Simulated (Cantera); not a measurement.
An isothermal, constant-pressure homogeneous reactor starts with C2H6 : O2 : N2 = 0.011 : 0.0068 : 1 (molar parts), equivalence ratio 5.7, at 1600 K and 1.40 bar. Integrator tolerance rtol = 1e-08.

Cantera simulation using GRI-Mech 3.0 (53 species, 325 reactions); the numbers are that mechanism's predictions, not measurements. GRI-Mech 3.0 stops at C3 and has no aromatics, soot or wall deposition, so with more carbon than oxygen in the feed, carbon stays in small species such as C2H2 where larger ones or solid carbon would form.

### Question
What does this change do: temperature 1600 to 1175 K?

### Answer
```json
[
 {"quantity": "x(C2H6) at 4.00 s", "before": "8.48e-8 (gas-phase equilibrium 1.45e-10)", "after": "6.99e-6 (gas-phase equilibrium 4.45e-7)"},
 {"quantity": "x(O2) at 4.00 s", "before": "<1e-12 (gas-phase equilibrium <1e-12)", "after": "3.72e-7 (gas-phase equilibrium <1e-12)"},
 {"quantity": "x(HO2) at 4.00 s", "before": "<1e-12 (gas-phase equilibrium <1e-12)", "after": "2.74e-11 (gas-phase equilibrium <1e-12)"},
 {"quantity": "x(CH2) at 4.00 s", "before": "1.84e-9 (gas-phase equilibrium 4.20e-11)", "after": "<1e-12 (gas-phase equilibrium <1e-12)"},
 {"quantity": "x(CO) at 4.00 s", "before": "0.00837 (gas-phase equilibrium 0.0130)", "after": "0.00777 (gas-phase equilibrium 0.0130)"},
 {"quantity": "x(CO2) at 4.00 s", "before": "0.000499 (gas-phase equilibrium 4.08e-9)", "after": "0.000180 (gas-phase equilibrium 2.09e-8)"}
]
```

### Question
What does this change do: temperature 1600 to 1300 K?

### Answer
| quantity | before | after |
|---|---|---|
| x(C2H6) at 4.00 s | 8.48e-8 (gas-phase equilibrium 1.45e-10) | 4.68e-7 (gas-phase equilibrium 5.09e-8) |
| x(O2) at 4.00 s | <1e-12 (gas-phase equilibrium <1e-12) | 3.54e-7 (gas-phase equilibrium <1e-12) |
| x(HO2) at 4.00 s | <1e-12 (gas-phase equilibrium <1e-12) | 1.36e-11 (gas-phase equilibrium <1e-12) |
| x(CH2) at 4.00 s | 1.84e-9 (gas-phase equilibrium 4.20e-11) | 4.84e-12 (gas-phase equilibrium <1e-12) |
| x(CO) at 4.00 s | 0.00837 (gas-phase equilibrium 0.0130) | 0.00783 (gas-phase equilibrium 0.0130) |
| x(CO2) at 4.00 s | 0.000499 (gas-phase equilibrium 4.08e-9) | 0.000299 (gas-phase equilibrium 9.04e-9) |

### Question
What does this change do: 0.0066 parts H2O added?

### Answer
| quantity | before | after |
|---|---|---|
| x(C2H6) at 4.00 s | 8.48e-8 (gas-phase equilibrium 1.45e-10) | 1.27e-7 (gas-phase equilibrium 1.25e-11) |
| x(O2) at 4.00 s | <1e-12 (gas-phase equilibrium <1e-12) | 1.17e-12 (gas-phase equilibrium <1e-12) |
| x(HO2) at 4.00 s | <1e-12 (gas-phase equilibrium <1e-12) | <1e-12 (gas-phase equilibrium <1e-12) |
| x(CH2) at 4.00 s | 1.84e-9 (gas-phase equilibrium 4.20e-11) | 2.23e-9 (gas-phase equilibrium 1.07e-11) |
| x(CO) at 4.00 s | 0.00837 (gas-phase equilibrium 0.0130) | 0.00949 (gas-phase equilibrium 0.0191) |
| x(CO2) at 4.00 s | 0.000499 (gas-phase equilibrium 4.08e-9) | 0.00104 (gas-phase equilibrium 4.58e-8) |
